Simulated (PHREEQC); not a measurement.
Part of a PHREEQC output (ion-association model, wateq4f.dat) (species under 1e-09 mol/kgw left out):

```
Initial solution 1.

-----------------------------Solution composition------------------------------

	Elements           Molality       Moles

	B                 5.300e-02   5.300e-02
	Cu(2)             7.000e-03   7.000e-03
	S(6)              7.000e-03   7.000e-03

----------------------------Description of solution----------------------------

                                       pH  =   4.930      Charge balance
                                       pe  =   4.000
                        Activity of water  =   0.999
                 Ionic strength (mol/kgw)  =   2.062e-02
                       Mass of water (kg)  =   1.000e+00
                 Total alkalinity (eq/kg)  =   7.034e-15
                       Temperature (°C)  =  25.00
                  Electrical balance (eq)  =   1.061e-14
 Percent error, 100*(Cat-|An|)/(Cat+|An|)  =   0.00
                               Iterations  =  11
                                  Total H  = 1.111715e+02
                                  Total O  = 5.569323e+01

----------------------------Distribution of species----------------------------

                                               Log       Log       Log    mole V
   Species          Molality    Activity  Molality  Activity     Gamma  cm³/mol

   H+              1.324e-05   1.176e-05    -4.878    -4.930    -0.051      0.00
   H2O             5.551e+01   9.989e-01     1.744    -0.000     0.000     18.07
B             5.300e-02
   H3BO3           5.300e-02   5.325e-02    -1.276    -1.274     0.002     (0)
   H2BO3-          3.030e-06   2.606e-06    -5.519    -5.584    -0.066     (0)
Cu(2)         7.000e-03
   Cu+2            5.144e-03   3.041e-03    -2.289    -2.517    -0.228     (0)
   CuSO4           1.842e-03   1.851e-03    -2.735    -2.733     0.002     (0)
   Cu2(OH)2+2      5.116e-06   2.920e-06    -5.291    -5.535    -0.244     (0)
   CuOH+           2.977e-06   2.583e-06    -5.526    -5.588    -0.062     (0)
   Cu(OH)2         4.563e-07   4.585e-07    -6.341    -6.339     0.002     (0)
S(6)          7.000e-03
   SO4-2           5.154e-03   2.981e-03    -2.288    -2.526    -0.238     (0)
   CuSO4           1.842e-03   1.851e-03    -2.735    -2.733     0.002     (0)
   HSO4-           3.916e-06   3.408e-06    -5.407    -5.468    -0.060     (0)

------------------------------Saturation indices-------------------------------

  Phase               SI** log IAP   log K(298 K,   1 atm)

  Antlerite         1.35      9.64    8.29  Cu3(OH)4SO4
  Brochantite       1.64     16.98   15.34  Cu4(OH)6SO4
  Chalcanthite     -2.41     -5.05   -2.64  CuSO4:5H2O
  Cu(OH)2          -1.30      7.34    8.64  Cu(OH)2
  CuOCuSO4         -9.23      2.30   11.53  CuO:CuSO4
  CuSO4            -8.05     -5.04    3.01  CuSO4
  H2(g)           -17.86    -21.01   -3.15  H2
  H2O(g)           -1.51     -0.00    1.51  H2O
  Langite           0.19     16.98   16.79  Cu4(OH)6SO4:H2O
  O2(g)           -47.47    -50.36   -2.89  O2
  Tenorite         -0.28      7.34    7.62  CuO

**For a gas, SI = log10(fugacity). Fugacity = pressure * phi / 1 atm.
  For ideal gases, phi = 1.
```

Problem. What share of the S does its main species hold, and what mean charge does dissolved S carry?

Solution. SO4-2 holds 74 % of the S; over all its species the charge per S is -1.47.

This is a speciation only: nothing precipitates in the calculation. Saturation is exceeded, for instance for Antlerite, Brochantite; the values hold only as long as no solid forms. Rows of some solids may be left out of the saturation table. The pe isn't typed and stays at its default of 4, so the indices of metals, sulfur and redox gases mean little.
